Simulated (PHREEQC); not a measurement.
Consider water at 25 °C with 0.0013 mol/kgw Al(NO3)3 and 0.061 mol/kgw MnCl2. Closed to the air; pH follows from the charge balance.

The numbers come from PHREEQC with the ion-association model, wateq4f.dat.

### Question
Give the saturation index SI = log(IAP/K) of Boehmite (AlOOH), Gibbsite (Al(OH)3), Al(OH)3(a) (Al(OH)3), before anything precipitates. Which could form?

### Answer
Boehmite +0.15; Gibbsite +0.63; Al(OH)3(a) -2.06. Supersaturated: Boehmite, Gibbsite. (pH 4.17.)
